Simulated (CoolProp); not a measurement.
Vapour-liquid equilibrium of R125 (1) + CF3OCH3 (HFE-143m) (2) at 0.255 MPa; x and y are mole fractions of (1).

Model: multi-fluid Helmholtz-energy mixture model, Lemmon 2005 and Akasaka 2012; pair parameters Bell 2016, in CoolProp.

| x | bubble temperature, mixture model (°C) | bubble temperature, Raoult's law (°C) | y, mixture model | y, Raoult's law |
|---|---|---|---|---|
| 0.05 | (withheld) | -2.4 | (withheld) | 0.122 |
| 0.2 | -7.4 | -8.1 | (withheld) | 0.403 |
| 0.35 | (withheld) | -13.0 | 0.572 | 0.598 |
| 0.5 | -16.4 | -17.0 | 0.721 | 0.738 |
| 0.65 | -20.2 | -20.6 | (withheld) | 0.842 |
| 0.8 | -23.4 | -23.7 | (withheld) | 0.921 |
| 0.95 | (withheld) | -26.4 | (withheld) | 0.982 |

Question: Fill in the missing entries.

Answer: 
- 0.05, bubble temperature, mixture model (°C): -2.1
- 0.05, y, mixture model: 0.106
- 0.2, y, mixture model: 0.373
- 0.35, bubble temperature, mixture model (°C): -12.2
- 0.65, y, mixture model: 0.832
- 0.8, y, mixture model: 0.916
- 0.95, bubble temperature, mixture model (°C): -26.3
- 0.95, y, mixture model: 0.981

The largest gap from Raoult's law is +0.8 K in bubble temperature, at x = 0.35. No azeotrope shows between x = 0.05 and 0.95.

The pair parameters rest on a limited set of measurements; away from them the model extrapolates.
